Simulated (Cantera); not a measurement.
Cantera with NASA thermochemical tables; ideal gases at 1 bar, condensed phases pure. Values are per mole of reaction as written; species without (g) are pure solids or liquids, kept so even where they would boil at 1 bar.

O3(g) + C + Mg ⇌ MgCO3

```json
[
 {"T (K)": "300", "ΔH° (kJ)": "?", "ΔS° (J/K)": "?", "ΔG° (kJ)": "?", "log10 K": "?", "condensed phases": "C(graphite), Mg(s), MgCO3(s)"},
 {"T (K)": "773", "ΔH° (kJ)": "-1248.1", "ΔS° (J/K)": "-201.5", "ΔG° (kJ)": "-1092.3", "log10 K": "73.81", "condensed phases": "C(graphite), Mg(s), MgCO3(s)"},
 {"T (K)": "798", "ΔH° (kJ)": "?", "ΔS° (J/K)": "?", "ΔG° (kJ)": "?", "log10 K": "?", "condensed phases": "C(graphite), Mg(s), MgCO3(s)"},
 {"T (K)": "823", "ΔH° (kJ)": "-1247.2", "ΔS° (J/K)": "-200.4", "ΔG° (kJ)": "-1082.2", "log10 K": "68.69", "condensed phases": "C(graphite), Mg(s), MgCO3(s)"},
 {"T (K)": "848", "ΔH° (kJ)": "?", "ΔS° (J/K)": "?", "ΔG° (kJ)": "?", "log10 K": "?", "condensed phases": "C(graphite), Mg(s), MgCO3(s)"},
 {"T (K)": "873", "ΔH° (kJ)": "-1246.2", "ΔS° (J/K)": "-199.2", "ΔG° (kJ)": "-1072.3", "log10 K": "64.16", "condensed phases": "C(graphite), Mg(s), MgCO3(s)"},
 {"T (K)": "898", "ΔH° (kJ)": "?", "ΔS° (J/K)": "?", "ΔG° (kJ)": "?", "log10 K": "?", "condensed phases": "C(graphite), Mg(s), MgCO3(s)"},
 {"T (K)": "923", "ΔH° (kJ)": "-1245.2", "ΔS° (J/K)": "-198.1", "ΔG° (kJ)": "-1062.3", "log10 K": "60.12", "condensed phases": "C(graphite), Mg(s), MgCO3(s)"},
 {"T (K)": "948", "ΔH° (kJ)": "-1253.2", "ΔS° (J/K)": "-206.7", "ΔG° (kJ)": "-1057.2", "log10 K": "58.25", "condensed phases": "C(graphite), Mg(l), MgCO3(s)"}
]
```

Q: What belongs in the gaps?

A: 
- 300, ΔH° (kJ): -1253.5
- 300, ΔS° (J/K): -211.4
- 300, ΔG° (kJ): -1190.1
- 300, log10 K: 207.21
- 798, ΔH° (kJ): -1247.6
- 798, ΔS° (J/K): -200.9
- 798, ΔG° (kJ): -1087.3
- 798, log10 K: 71.17
- 848, ΔH° (kJ): -1246.7
- 848, ΔS° (J/K): -199.8
- 848, ΔG° (kJ): -1077.2
- 848, log10 K: 66.35
- 898, ΔH° (kJ): -1245.7
- 898, ΔS° (J/K): -198.7
- 898, ΔG° (kJ): -1067.3
- 898, log10 K: 62.08
